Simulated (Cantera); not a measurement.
**Premixed flame**

A freely propagating, adiabatic, planar premixed flame of 8.93 % C2H4, 19.1 % O2, 72.0 % N2, equivalence ratio 1.4, unburnt at 450 K and 1.00 bar; mixture-averaged transport, grid criteria slope 0.08 and curve 0.16, no radiation.

Computed with Cantera and GRI-Mech 3.0 (53 species, 325 reactions). GRI-Mech 3.0 was tuned for natural gas; its chemistry of ethylene as a main component is partial and can be far from experiment. Burning velocities carry a grid error of a few per cent, more on coarse grids.

```csv
z (mm),T (K),u (m/s),x C2H4,x O2,x C2H,x C2H2,x CH2O,x HO2
-0.693,450,1.56,0.0892,0.191,<1e-8,1.21e-8,4.04e-8,1.01e-7
-0.462,450,1.57,0.0891,0.191,<1e-8,1.16e-7,3.95e-7,8.00e-7
-0.346,452,1.58,0.0889,0.190,<1e-8,1.11e-6,3.81e-6,5.79e-6
-0.231,469,1.64,0.0881,0.188,<1e-8,1.48e-5,4.86e-5,5.35e-5
-0.115,748,2.69,0.0765,0.164,<1e-8,0.000552,0.00129,0.000675
-0.0577,1181,4.34,0.0520,0.124,6.90e-8,0.00232,0.00236,0.000852
0,1608,6.06,0.0217,0.0769,3.54e-6,0.00579,0.00128,0.000405
0.0577,1900,7.26,0.00466,0.0420,1.74e-5,0.00616,0.000419,8.14e-5
0.115,2057,7.90,0.000525,0.0216,1.79e-5,0.00281,0.000156,1.54e-5
0.231,2147,8.23,2.00e-6,0.00664,1.82e-6,0.000163,1.14e-5,1.84e-6
0.462,2175,8.29,<1e-8,0.00253,<1e-8,4.24e-7,2.87e-8,7.84e-7
0.923,2200,8.36,<1e-8,0.00185,<1e-8,<1e-8,<1e-8,6.01e-7
1.85,2232,8.46,<1e-8,0.00138,<1e-8,<1e-8,<1e-8,4.58e-7
```
x: mole fraction of selected species; z is measured from the peak of heat release.

| Property | Result |
|---|---|
| laminar burning velocity | 156 cm/s |
| thermal thickness | 0.231 mm |
| peak x(C2H) | 2.06e-5 |
| peak x(C2H2) | 0.00675 |
| peak x(CH2O) | 0.00236 |
| peak x(HO2) | 0.000865 |
